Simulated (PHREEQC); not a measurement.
Solution (25 °C): 27 mmol/kgw H2SO4, 0.32 mmol/kgw ZnSO4 and 39 mmol/kgw NiSO4. Closed to the air; pH follows from the charge balance.

Model: ion-association model, wateq4f.dat, run in PHREEQC.

### Question
Give the saturation index SI = log(IAP/K) of Morenosite (NiSO4:7H2O), Goslarite (ZnSO4:7H2O), before anything precipitates. Which could form?

### Answer
Morenosite -1.77; Goslarite -4.30. All of them are undersaturated. (pH 1.64.)

A positive SI says that a solid can form, not how fast.
